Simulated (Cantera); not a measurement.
Feed: 1 mol Ti(NMe2)4, 0.067 mol C3H8, 29 mol N2, at 1073 K and 12.0 Pa.

Equilibrium computed with Cantera from the NASA thermochemical tables; the gas is ideal and each condensed phase is pure. Candidate condensed phases: C, C6H6, C7H8, C8H18, Ti, TiC, TiN; 93 gas species. The feed counts by its element totals alone. TiN: taken at fixed stoichiometry. Equilibrium is a limit: real reactors are often held back by kinetics, nucleation or transport.

Base state: N2 0.713, H2 0.287 (mole fractions); condensed: C(graphite) + TiN(s).

What changes in the equilibrium state with this change: Ti(NMe2)4 replaced by Ti?


```tsv
species	before	after
N2	0.713	0.991
H2	0.287	0.00932
C(graphite), mol	8.20	0.201
TiN(s), mol	1.00	1.00
```
